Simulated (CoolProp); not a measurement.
The fluid at 293.15 K and 0.0454 MPa flows at 0.051 m/s in a round tube of 2 mm bore and 45 µm roughness, fully developed (64/Re and Nu = 3.66 if laminar; Colebrook and Gnielinski if turbulent). The same conditions are run with several fluids, on thermodynamics alone (safety and materials aside).

Model: reference Helmholtz-energy equation of state of each fluid (R1234ze(E): Thol 2016; normal hydrogen: Leachman 2009; dry air: Lemmon 2000; R236FA: Pan 2012; propylene: Lemmon 2013), in CoolProp. Blends and air are pseudo-pure fits.

Task: Rank R1234ze(E), normal hydrogen, dry air, R236FA, propylene by Reynolds number, highest first.

Result: R236FA (27.2), R1234ze(E) (18.1), propylene (9.56), dry air (3.02), normal hydrogen (0.435)

| fluid | Darcy friction factor | pressure drop (Pa/m) | heat-transfer coefficient (W/(m² K)) | mass flow (kg/h) |
|---|---|---|---|---|
| R1234ze(E) | 3.55 | 4.95 | 24.5 | 0.00124 |
| normal hydrogen | 147 | 3.59 | 335 | 2.17e-5 |
| dry air | 21.2 | 7.42 | 47.3 | 0.000311 |
| R236FA | 2.36 | 4.40 | 22.4 | 0.00166 |
| propylene | 6.69 | 3.43 | 30.4 | 0.000455 |

Transport values come from each fluid's own correlations; those of R1234ze(E), R236FA, propylene are estimates that may be off by 10 % or more.
